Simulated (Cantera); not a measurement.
An isothermal, constant-pressure homogeneous reactor starts with C₂H₄ : O₂ : N₂ = 0.024 : 0.0035 : 1 (molar parts), equivalence ratio 21, at 1600 K and 750 Torr. Integrator tolerance rtol = 1e-08.

Detailed kinetics in Cantera: GRI-Mech 3.0 (53 species, 325 reactions). GRI-Mech 3.0 was tuned for natural gas; its chemistry of ethylene as a main component is partial and can be far from experiment. GRI-Mech 3.0 stops at C3 and has no aromatics, soot or wall deposition, so with more carbon than oxygen in the feed, carbon stays in small species such as C2H2 where larger ones or solid carbon would form.

Question: What does this change do: temperature 1600 to 1250 K?

Answer: 
| quantity | before | after |
|---|---|---|
| x(C₂H₄) at 100 s | 5.48e-5 (gas-phase equilibrium 1.05e-5) | 0.00175 (gas-phase equilibrium 0.000509) |
| x(O₂) at 100 s | <1e-12 (gas-phase equilibrium <1e-12) | <1e-12 (gas-phase equilibrium <1e-12) |
| x(O) at 100 s | <1e-12 (gas-phase equilibrium <1e-12) | <1e-12 (gas-phase equilibrium <1e-12) |
| x(CO₂) at 100 s | 1.29e-9 (gas-phase equilibrium 1.76e-10) | 0.000124 (gas-phase equilibrium 4.39e-10) |
| x(C₂H₆) at 100 s | 5.96e-9 (gas-phase equilibrium 1.15e-9) | 2.06e-6 (gas-phase equilibrium 8.54e-7) |
